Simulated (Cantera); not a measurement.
Predominance diagram of V at 702 °C against the partial pressures of O2 and N2 (log10, bar). Source: NASA polynomial tables (part measured, part estimated), evaluated in Cantera. Candidates: V(s), VN(s), VO(s), V2O3(s), V2O4(s), V2O5(l). Only these pure phases compete in this equilibrium. VN, VO: taken at fixed stoichiometry. Not in the tables: V3O5 to V6O13, V2N.

Question: Which phase is stable at these pairs, and which metal-bearing vapour leads over it? (-13.2, -2.3); (-26.4, -20.7); (-8.8, -6.9); (-4.4, -11.5); (-26.4, -2.3); (-11, -2.3); (-15.4, -6.9)

Answer: 
| log p(O2) | log p(N2) | phase | chief vapour | log p (bar) |
|---|---|---|---|---|
| -13.2 | -2.3 | V2O4(s) | VO2 | -15.6 |
| -26.4 | -20.7 | V2O3(s) | VO2 | -18.6 |
| -8.8 | -6.9 | V2O4(s) | VO2 | -15.6 |
| -4.4 | -11.5 | V2O4(s) | VO2 | -15.6 |
| -26.4 | -2.3 | V2O3(s) | VO2 | -18.6 |
| -11 | -2.3 | V2O4(s) | VO2 | -15.6 |
| -15.4 | -6.9 | V2O3(s) | VO2 | -15.9 |
